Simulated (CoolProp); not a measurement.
Computed with CoolProp (reference Helmholtz-energy equation of state, Akasaka 2012).

Question: Give the vapour pressure (kPa), liquid density (kg/m³), vapour density (kg/m³), enthalpy of vaporisation (kJ/kg) of saturated CF3OCH3 (HFE-143m) at 253.2, 269.3, 274.7 K.

Answer: 
```csv
T (K),p (kPa),liquid density (kg/m³),vapour density (kg/m³),enthalpy of vaporisation (kJ/kg)
253.2,118,1230,5.96,212
269.3,223,1180,10.9,201
274.7,271,1170,13.1,197
```
